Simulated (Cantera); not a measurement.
Cantera run, input and output.

```python
import numpy as np
import cantera as ct

gas = ct.Solution("gri30.yaml")
gas.TPX = 1773, 100000, {'C2H4': 1, 'O2': 6.12, 'N2': 23}
reactor = ct.IdealGasReactor(gas, energy="on", clone=False)
net = ct.ReactorNet([reactor])
net.rtol, net.atol = 1e-08, 1e-16
show = ['C2H4', 'O2', 'NO2', 'H2', 'C2H']
times = np.geomspace(6e-06, 0.1, 11)

steps = ct.SolutionArray(gas, extra=["t"])
rows = []
print(f"{'t/s':>10s}{'T/K':>9s}{'P/Pa':>11s}" + "".join(f"{s:>11s}" for s in show))
for t in times:
    while net.time < t:
        t_next = net.step()
        steps.append(gas.state, t=t_next)
    rows.append([np.interp(t, steps.t, y) for y in (steps.T, steps.P, *steps(*show).X.T)])
    print(f"{t:10.3e}{rows[-1][0]:9.1f}{rows[-1][1]:11.4g}" + "".join(f"{x:11.3e}" for x in rows[-1][2:]))
rate = np.gradient(steps.T, steps.t)
print("integrator steps:", len(steps.t))
if steps.T.max() > steps.T[0] + 200:
    print(f"time of steepest temperature rise: {steps.t[rate.argmax()]:.4e} s")
gas.TPX = 1773, 100000, {'C2H4': 1, 'O2': 6.12, 'N2': 23}
gas.equilibrate("UV")
print(f"equilibrium (UV): T = {gas.T:.1f} K  " + "  ".join(f"{s} {gas[s].X[0]:.3e}" for s in show))
```

It prints:

```
       t/s      T/K       P/Pa       C2H4         O2        NO2         H2        C2H
 6.000e-06   1772.5  9.999e+04  3.305e-02  2.031e-01  6.288e-16  1.055e-04  6.570e-10
 1.586e-05   2128.0  1.237e+05  4.764e-03  1.572e-01  1.226e-09  1.262e-02  2.625e-05
 4.193e-05   2513.0  1.476e+05  1.897e-25  9.962e-02  6.929e-08  4.689e-03  5.028e-21
 1.108e-04   2683.9   1.56e+05  3.311e-26  1.002e-01  5.450e-07  3.505e-03  2.934e-21
 2.930e-04   2779.7  1.605e+05  2.985e-26  9.913e-02  2.464e-06  2.749e-03  4.054e-21
 7.746e-04   2776.0  1.602e+05  2.784e-26  9.609e-02  6.397e-06  2.680e-03  3.638e-21
 2.048e-03   2765.7  1.594e+05  2.551e-26  9.239e-02  1.103e-05  2.640e-03  3.118e-21
 5.413e-03   2761.8  1.592e+05  2.465e-26  9.099e-02  1.275e-05  2.624e-03  2.937e-21
 1.431e-02   2761.6  1.592e+05  2.462e-26  9.094e-02  1.281e-05  2.624e-03  2.930e-21
 3.783e-02   2761.6  1.592e+05  2.462e-26  9.094e-02  1.281e-05  2.624e-03  2.930e-21
 1.000e-01   2761.6  1.592e+05  2.462e-26  9.094e-02  1.281e-05  2.624e-03  2.930e-21
integrator steps: 1601
time of steepest temperature rise: 1.6294e-05 s
equilibrium (UV): T = 2761.6 K  C2H4 3.074e-26  O2 9.094e-02  NO2 1.281e-05  H2 2.624e-03  C2H 3.085e-21
```

Model: GRI-Mech 3.0 (53 species, 325 reactions), integrated in Cantera. GRI-Mech 3.0 was tuned for natural gas; its chemistry of ethylene as a main component is partial and can be far from experiment.
